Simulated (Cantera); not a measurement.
An adiabatic, constant-volume homogeneous reactor starts with C2H4 : O2 : N2 = 1 : 1.88 : 10.9 (molar parts), equivalence ratio 1.6, at 1148 K and 29.0 bar. Integrator tolerance rtol = 1e-08.

Computed with Cantera and GRI-Mech 3.0 (53 species, 325 reactions). GRI-Mech 3.0 was tuned for natural gas; its chemistry of ethylene as a main component is partial and can be far from experiment. The pressure lies above the range GRI-Mech 3.0 was tuned for (to about 10 atm).

Task: What does this change do: 0.037 parts H2O added?

Result: 
```tsv
quantity	before	after
time of steepest temperature rise	3.24 ms	2.21 ms
temperature at 0.500 s	2779 K	2774 K
equilibrium temperature	2779 K	2774 K
x(C2H4) at 0.500 s	<1e-12 (gas-phase equilibrium <1e-12)	<1e-12 (gas-phase equilibrium <1e-12)
x(O2) at 0.500 s	1.99e-5 (gas-phase equilibrium 1.99e-5)	1.98e-5 (gas-phase equilibrium 1.98e-5)
x(CH3) at 0.500 s	5.23e-10 (gas-phase equilibrium 5.76e-10)	5.15e-10 (gas-phase equilibrium 5.67e-10)
x(CO2) at 0.500 s	0.0292 (gas-phase equilibrium 0.0292)	0.0296 (gas-phase equilibrium 0.0296)
x(CO) at 0.500 s	0.105 (gas-phase equilibrium 0.105)	0.104 (gas-phase equilibrium 0.104)
x(HO2) at 0.500 s	7.27e-8 (gas-phase equilibrium 7.27e-8)	7.23e-8 (gas-phase equilibrium 7.23e-8)
x(OH) at 0.500 s	0.000990 (gas-phase equilibrium 0.000990)	0.000986 (gas-phase equilibrium 0.000986)
```

Task: What does this change do: pressure from 29.0 bar to 6.20 bar?

Result: 
```
quantity                                                              before                                      after
---------------------------------  -----------------------------------------  -----------------------------------------
time of steepest temperature rise                                    3.24 ms                                    4.17 ms
temperature at 0.500 s                                                2779 K                                     2753 K
equilibrium temperature                                               2779 K                                     2753 K
x(C2H4) at 0.500 s                     <1e-12 (gas-phase equilibrium <1e-12)      <1e-12 (gas-phase equilibrium <1e-12)
x(O2) at 0.500 s                     1.99e-5 (gas-phase equilibrium 1.99e-5)    7.44e-5 (gas-phase equilibrium 7.44e-5)
x(CH3) at 0.500 s                  5.23e-10 (gas-phase equilibrium 5.76e-10)  5.06e-11 (gas-phase equilibrium 5.66e-11)
x(CO2) at 0.500 s                      0.0292 (gas-phase equilibrium 0.0292)      0.0291 (gas-phase equilibrium 0.0291)
x(CO) at 0.500 s                         0.105 (gas-phase equilibrium 0.105)        0.105 (gas-phase equilibrium 0.105)
x(HO2) at 0.500 s                    7.27e-8 (gas-phase equilibrium 7.27e-8)    1.24e-7 (gas-phase equilibrium 1.24e-7)
x(OH) at 0.500 s                   0.000990 (gas-phase equilibrium 0.000990)    0.00188 (gas-phase equilibrium 0.00188)
```
